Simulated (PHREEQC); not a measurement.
Dissolve 86 mmol/kgw FeSO4, 2.3 mmol/kgw ZnCl2 and 21 mmol/kgw NaCl at 25 °C. Closed to the air; pH follows from the charge balance.

All values are PHREEQC results (ion-association model, phreeqc.dat), not measurements.

Task: Give the saturation index SI = log(IAP/K) of Zn(OH)2(e) (Zn(OH)2), Halite (NaCl), Melanterite (FeSO4:7H2O), before anything precipitates. Which could form?

Result: Zn(OH)2(e) -3.37; Halite -5.16; Melanterite -1.47. All of them are undersaturated. (pH 5.83.)
